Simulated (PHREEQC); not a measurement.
Solution (25 °C): 20 mmol/kgw HBr, 4 mmol/kgw NiCl2 and 30 mmol/kgw MnSO4. Closed to the air; pH follows from the charge balance.

The numbers come from PHREEQC with the ion-association model, wateq4f.dat.

Each row changes one thing in this solution. No solid was allowed to form.

```tsv
case	pH	ionic strength (mol/kgw)	Mn+2 (mol/kgw)	SO4-2 (mol/kgw)	MnSO4 (mol/kgw)	Cl- (mol/kgw)
as made	1.97	0.102	0.0218	0.0140	0.00789	0.00771
temperature from 25 to 90 °C	2.19	0.0858	0.0202	0.00762	0.00956	0.00775
HBr from 0.02 to 0.004 mol/kgw	2.71	___	0.0200	0.0173	0.00974	0.00772
NiCl2 replaced by SrCl2 at the same molality	1.97	0.102	0.0219	0.0140	0.00787	0.00773
0.007 mol/kgw Na2SO4 added	2.01	___	0.0207	0.0183	0.00901	0.00773
temperature from 25 to 85 °C	2.16	___	0.0202	0.00800	0.00957	0.00775
NiCl2 replaced by (CH3)4NCl at the same molality	1.98	0.0961	0.0216	0.0145	0.00831	0.00386
0.02 mol/kgw NaHCO3 added	3.99	0.107	0.0203	0.0186	0.00937	0.00773
MnSO4 from 0.03 to 0.045 mol/kgw	2.03	0.133	0.0307	0.0212	0.0140	0.00764
```

**Question.** Fill in the missing entries.

**Answer.** 
- HBr from 0.02 to 0.004 mol/kgw, ionic strength (mol/kgw): 0.0879
- 0.007 mol/kgw Na2SO4 added, ionic strength (mol/kgw): 0.115
- temperature from 25 to 85 °C, ionic strength (mol/kgw): 0.0865

Some of these states are supersaturated (in Celestite, for instance). Away from 25 °C the constants follow the database's enthalpies or fits; those with neither stay at their 25 °C values.
